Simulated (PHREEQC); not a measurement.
PHREEQC input (ion-association model, wateq4f.dat):

```
SOLUTION_SPECIES
  PO4-3 + 3H+ = H3PO4  # constants of phreeqc.dat
    -log_k 21.721
    -delta_h -10.1 kJ
SOLUTION 1
  temp 68
  units mol/kgw
  pH 7 charge
  S(6) 0.00013
  Ca 0.00013
  P 0.19
  Na 0.38
  Si 9.2e-06
END
```

Output (species under 1e-10 mol/kgw left out):

```
Initial solution 1.

-----------------------------Solution composition------------------------------

	Elements           Molality       Moles

	Ca                1.300e-04   1.300e-04
	Na                3.800e-01   3.800e-01
	P                 1.900e-01   1.900e-01
	S(6)              1.300e-04   1.300e-04
	Si                9.200e-06   9.200e-06

----------------------------Description of solution----------------------------

                                       pH  =   8.777      Charge balance
                                       pe  =   4.000
                        Activity of water  =   0.991
                 Ionic strength (mol/kgw)  =   5.261e-01
                       Mass of water (kg)  =   1.000e+00
                 Total alkalinity (eq/kg)  =   1.900e-01
                       Temperature (°C)  =  68.00
                  Electrical balance (eq)  =   2.890e-15
 Percent error, 100*(Cat-|An|)/(Cat+|An|)  =   0.00
                               Iterations  =  10
                                  Total H  = 1.112027e+02
                                  Total O  = 5.626691e+01

----------------------------Distribution of species----------------------------

                                               Log       Log       Log    mole V
   Species          Molality    Activity  Molality  Activity     Gamma  cm³/mol

   OH-             1.368e-04   8.291e-05    -3.864    -4.081    -0.217     (0)
   H+              2.234e-09   1.671e-09    -8.651    -8.777    -0.126      0.00
   H2O             5.551e+01   9.907e-01     1.744    -0.004     0.000     18.40
Ca            1.300e-04
   CaPO4-          1.052e-04   7.044e-05    -3.978    -4.152    -0.174     (0)
   CaHPO4          2.170e-05   2.449e-05    -4.664    -4.611     0.053     (0)
   Ca+2            3.103e-06   7.112e-07    -5.508    -6.148    -0.640     (0)
   CaH2PO4+        3.800e-08   2.545e-08    -7.420    -7.594    -0.174     (0)
   CaSO4           2.931e-09   3.309e-09    -8.533    -8.480     0.053     (0)
   CaOH+           1.020e-10   6.999e-11    -9.991   -10.155    -0.164     (0)
Na            3.800e-01
   Na+             3.578e-01   2.449e-01    -0.446    -0.611    -0.165     (0)
   NaHPO4-         2.219e-02   1.487e-02    -1.654    -1.828    -0.174     (0)
   NaSO4-          3.817e-05   2.557e-05    -4.418    -4.592    -0.174     (0)
P             1.900e-01
   HPO4-2          1.659e-01   3.113e-02    -0.780    -1.507    -0.727     (0)
   NaHPO4-         2.219e-02   1.487e-02    -1.654    -1.828    -0.174     (0)
   H2PO4-          1.013e-03   6.786e-04    -2.994    -3.168    -0.174     (0)
   PO4-3           7.681e-04   1.780e-05    -3.115    -4.750    -1.635     (0)
   CaPO4-          1.052e-04   7.044e-05    -3.978    -4.152    -0.174     (0)
   CaHPO4          2.170e-05   2.449e-05    -4.664    -4.611     0.053     (0)
   CaH2PO4+        3.800e-08   2.545e-08    -7.420    -7.594    -0.174     (0)
   H3PO4           2.315e-10   2.613e-10    -9.636    -9.583     0.053     (0)
S(6)          1.300e-04
   SO4-2           9.182e-05   1.642e-05    -4.037    -4.785    -0.748     (0)
   NaSO4-          3.817e-05   2.557e-05    -4.418    -4.592    -0.174     (0)
   CaSO4           2.931e-09   3.309e-09    -8.533    -8.480     0.053     (0)
Si            9.200e-06
   H4SiO4          6.112e-06   6.899e-06    -5.214    -5.161     0.053     (0)
   H3SiO4-         3.085e-06   1.928e-06    -5.511    -5.715    -0.204     (0)
   H2SiO4-2        3.425e-09   6.897e-10    -8.465    -9.161    -0.696     (0)

------------------------------Saturation indices-------------------------------

  Phase               SI** log IAP   log K(341 K,   1 atm)

  Chalcedony       -2.04     -5.15   -3.12  SiO2
  Cristobalite     -2.07     -5.15   -3.08  SiO2
  Gypsum           -6.26    -10.94   -4.69  CaSO4:2H2O
  H2(g)           -25.55    -28.87   -3.31  H2
  H2O(g)           -0.54     -0.00    0.54  H2O
  Hydroxyapatite    6.61     -0.16   -6.76  Ca5(PO4)3OH
  Mirabilite       -6.69     -6.05    0.64  Na2SO4:10H2O
  O2(g)           -19.44    -22.53   -3.08  O2
  Portlandite      -8.54     11.40   19.94  Ca(OH)2
  Quartz           -1.73     -5.15   -3.43  SiO2
  Silicagel        -2.55     -5.15   -2.61  SiO2
  SiO2(a)          -2.75     -5.15   -2.40  SiO2
  Thenardite       -5.77     -6.01   -0.23  Na2SO4

**For a gas, SI = log10(fugacity). Fugacity = pressure * phi / 1 atm.
  For ideal gases, phi = 1.
```

No solid was allowed to form. The solution is supersaturated, for example in Hydroxyapatite, so a real one may precipitate; this is no full list. H3PO4, which wateq4f.dat lacks, is added to it with the constant of phreeqc.dat. Constants without temperature data keep their 25 °C values here. Rows of some solids may be left out of the saturation table. The pe isn't typed and stays at its default of 4, so the indices of metals, sulfur and redox gases mean little. Solids whose constants lack an enthalpy keep their 25 °C log K in the table.
